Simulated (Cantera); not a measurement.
## Equilibrium for fluorocarbon and chlorocarbon gases: CCl4 + HCl + H2

Charge: 1 mol CCl4, 1.3 mol HCl, 0.072 mol H2, at 0.133 bar.

Method: chemical equilibrium by Gibbs-energy minimisation in Cantera with the NASA 1993 tables (ideal gas, pure condensed phases). Candidate condensed phases: C, C6H6, C7H8, C8H18; 91 gas species. Equilibrium is a limit: real reactors are often held back by kinetics, nucleation or transport.

From 1400 °C to 2300 °C the condensed part is C(graphite). The main C-bearing gas is C2Cl2 at 1400 °C and C2HCl at 2300 °C.

```tsv
T (°C)	x Cl	x HCl	x Cl2	x H	x H2	x C2Cl2	n C(graphite)
1400	0.272	0.370	0.358	1.03e-7	1.09e-7	1.93e-5	1.000
1550	0.450	0.332	0.218	7.93e-7	4.46e-7	4.14e-5	1.000
1700	0.593	0.301	0.106	5.19e-6	1.97e-6	5.83e-5	0.999
1850	0.670	0.285	0.0453	3.01e-5	9.39e-6	6.20e-5	0.999
2000	0.703	0.277	0.0192	0.000151	4.30e-5	5.80e-5	0.999
2150	0.717	0.274	0.00865	0.000640	0.000174	5.20e-5	0.999
2300	0.724	0.269	0.00420	0.00231	0.000604	4.63e-5	0.999
```
x: gas mole fraction; n: condensed amount in mol.
